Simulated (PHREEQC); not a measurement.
## Ultrapure water in contact with air or piping

A made-up water analysis in mmol/kgw, 15 °C, pH 6.32, pe 12.8:

```csv
constituent,mmol/kgw
Na,0.00272
K,2.83e-05
Ca,0.000112
Mg,0.000888
Cl,0.000601
S(6),0.00112
Alkalinity (meq/kgw),0.00181
Cd,1.72e-05
B,3.81e-05
F,3e-06
N(5),9.14e-05
Ba,4.07e-05
```

Cl is adjusted to close the charge balance.
Valence states are taken as typed.

Equilibrium calculation in PHREEQC: ion-association model, wateq4f.dat.

### Question
Give the saturation index SI = log(IAP/K) of Otavite (CdCO3), Barite (BaSO4), before anything precipitates. Which could form?

### Answer
Otavite -5.42; Barite -3.21. All of them are undersaturated. (pH 6.32.)

Real BF4- forms and hydrolyses slowly; the run takes it at equilibrium.

A positive SI says that a solid can form, not how fast.
